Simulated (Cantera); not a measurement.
Feed: 1 mol C2F6, at 2802 °C and 19000 Pa.

Cantera equilibrium calculation (NASA polynomials, part measured and part estimated; ideal gas, pure solids and liquids). The feed counts by its element totals alone. Gases not in the tables: C2F6 and larger saturated fluorocarbons. The numbers say what is thermodynamically allowed, not how fast it happens.

```tsv
species	before	after
F	0.610	0.610
CF2	0.298	0.298
CF	0.0821	0.0821
C	0.000535	0.000535
C2	0.000369	0.000369
CF4	0.00150	0.00150
C4	1.49e-5	1.49e-5
CF3	0.00362	0.00362
C3	0.00358	0.00358
C2F2	0.000206	0.000206
C5	8.18e-5	8.18e-5
C(graphite), mol	0.170	1.56
```
Gas species are given as mole fractions.

Task: Which change was made?
A) pressure from 19000 Pa to 97.0 Pa
B) temperature from 2802 °C to 2827 °C
C) C2F6 replaced by c-C4F8
D) C2F6 replaced by CF4

Result: C, C2F6 replaced by c-C4F8
